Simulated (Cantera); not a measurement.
Input (Python, Cantera) and output of one run.

```python
import numpy as np
import cantera as ct

gas_names = """
    O2 N2
""".split()
cond_names = """
    V(cr) VN(s) VO(s) V2O3(s) V2O4(II) V2O5(L)
""".split()


# ... load() reads the species with a 1 bar reference pressure and builds the phases ...
species = {s.name: s for s in load("nasa_gas.yaml", gas_names) + load("nasa_condensed.yaml", cond_names)}
T = 1125
g = {n: (s.thermo.h(T) - T * s.thermo.s(T)) / (ct.gas_constant * T * np.log(10)) for n, s in species.items()}
valid = cond_names  # the entries whose range holds T


def stable(la, lb):
    # potentials (over RT ln 10) of the two non-metals from log10 p(O2) and log10 p(N2) in bar
    mu = {}
    mu["O"] = (g["O2"] + la) / 2
    mu["N"] = (g["N2"] + lb) / 2
    cost = {}
    for n in valid:
        c = species[n].composition
        cost[n] = (g[n] - sum(c.get(e, 0) * m for e, m in mu.items())) / c["V"]
    return min(cost, key=cost.get)


results = []
for lb in [0, -2, -4, -6, -8, -10, -12, -14, -16, -18, -20]:
    row = [stable(la, lb) for la in [-33, -30.9, -28.9, -26.8, -24.8, -22.7, -20.6, -18.6, -16.5, -14.4, -12.4, -10.3, -8.2, -6.2, -4.1, -2.1, 0]]
    results.append(row)
    print(f"{lb:6.1f}  " + " ".join(f"{valid.index(n):x}" for n in row))
print("key: " + ", ".join(f"{i:x} {n}" for i, n in enumerate(valid)))
```

It prints:

```
   0.0  1 1 1 1 1 1 3 3 3 3 3 4 4 4 4 5 5
  -2.0  1 1 1 1 1 1 3 3 3 3 3 4 4 4 4 5 5
  -4.0  1 1 1 1 1 3 3 3 3 3 3 4 4 4 4 5 5
  -6.0  1 1 1 1 2 3 3 3 3 3 3 4 4 4 4 5 5
  -8.0  1 1 1 2 2 3 3 3 3 3 3 4 4 4 4 5 5
 -10.0  1 1 2 2 2 3 3 3 3 3 3 4 4 4 4 5 5
 -12.0  0 2 2 2 2 3 3 3 3 3 3 4 4 4 4 5 5
 -14.0  0 2 2 2 2 3 3 3 3 3 3 4 4 4 4 5 5
 -16.0  0 2 2 2 2 3 3 3 3 3 3 4 4 4 4 5 5
 -18.0  0 2 2 2 2 3 3 3 3 3 3 4 4 4 4 5 5
 -20.0  0 2 2 2 2 3 3 3 3 3 3 4 4 4 4 5 5
key: 0 V(cr), 1 VN(s), 2 VO(s), 3 V2O3(s), 4 V2O4(II), 5 V2O5(L)
```

Cantera with NASA thermochemical tables; ideal gases at 1 bar, condensed phases pure. VN, VO: taken at fixed stoichiometry. Not in the tables: V3O5 to V6O13, V2N.
